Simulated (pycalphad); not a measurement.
An equivalent pycalphad script:

```python
from pycalphad import Database, equilibrium, calculate, variables as v
import numpy as np
db = Database('COST507.tdb')
comps = ['AL', 'N', 'VA']
phases = ['ALN', 'FCC_A1', 'GAS', 'LIQUID']
eq = equilibrium(db, comps, phases, {v.X('N'): 0.016, v.T: np.arange(1850, 499, -25), v.P: 101325, v.N: 1}, output=['HM', 'SM'])
```

CALPHAD calculation (pycalphad, COST 507 light-alloy database (1999)), 1 atm. The data set is of 1999 and partly superseded. Amounts are mole fractions of atoms. Kinetics are ignored, which matters at the lower temperatures.

Results at three of the temperatures:

```
T = 1425.00 K, P = 101325 Pa, N = 1 mol of atoms
G = -80324 J/mol, H = 38768 J/mol, S = 83.57 J/(mol K)  (SER reference)
chemical potentials (J/mol): Al -76504, N -315240
phase             fraction      x(Al)       x(N)
LIQUID              0.9693     0.9993   0.000662
ALN                 0.0307     0.5000     0.5000
```

```
T = 1075.00 K, P = 101325 Pa, N = 1 mol of atoms
G = -52556 J/mol, H = 27729 J/mol, S = 74.68 J/(mol K)  (SER reference)
chemical potentials (J/mol): Al -48287, N -315100
phase             fraction      x(Al)       x(N)
LIQUID              0.9687     0.9996   0.000359
ALN                 0.0313     0.5000     0.5000
```

```
T = 725.00 K, P = 101325 Pa, N = 1 mol of atoms
G = -30772 J/mol, H = 6374 J/mol, S = 51.24 J/(mol K)  (SER reference)
chemical potentials (J/mol): Al -26159, N -314482
phase             fraction      x(Al)       x(N)
FCC_A1              0.9680     1.0000      1e-14
ALN                 0.0320     0.5000     0.5000
```

Changes of the phase set, refined by bisection:

```tsv
T (K)	phases above	phases below
933.3	ALN + liquid	ALN + fcc
```

Database names, with the compositions (at.%) that they take in these runs: ALN: Al 50 N 50. FCC_A1 is fcc.
